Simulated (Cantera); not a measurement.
What does this Cantera script print?

```python
import numpy as np
import cantera as ct

gas = ct.Solution("gri30.yaml")


def delay(T, t_max=10):
    gas.TPX = T, 100000, {'C2H4': 1, 'O2': 6.98, 'N2': 34.2}
    reactor = ct.IdealGasReactor(gas, clone=False)
    net = ct.ReactorNet([reactor])
    net.rtol, net.atol = 1e-8, 1e-16
    while net.time < t_max:
        t_old, T_old = net.time, reactor.T
        net.step()
        if reactor.T > T + 400:  # ignition: a rise of 400 K
            return t_old + (T + 400 - T_old) / (reactor.T - T_old) * (net.time - t_old)
    return np.nan


taus = []
for T in [1123, 1198, 1273, 1348, 1423, 1498, 1573, 1648, 1723]:
    taus.append(delay(T))
    print(f"T0 = {T:6g} K   tau = {taus[-1]:.4e} s")
```

Result:

```
T0 =   1123 K   tau = 2.2472e-03 s
T0 =   1198 K   tau = 3.9261e-04 s
T0 =   1273 K   tau = 1.7657e-04 s
T0 =   1348 K   tau = 1.0527e-04 s
T0 =   1423 K   tau = 7.0895e-05 s
T0 =   1498 K   tau = 5.1169e-05 s
T0 =   1573 K   tau = 3.8653e-05 s
T0 =   1648 K   tau = 3.0172e-05 s
T0 =   1723 K   tau = 2.4148e-05 s
```

Computed with Cantera and GRI-Mech 3.0 (53 species, 325 reactions). GRI-Mech 3.0 was tuned for natural gas; its chemistry of ethylene as a main component is partial and can be far from experiment. Where the delays flatten at high temperature, the 400 K rule measures the pace of heat release, not the induction time.
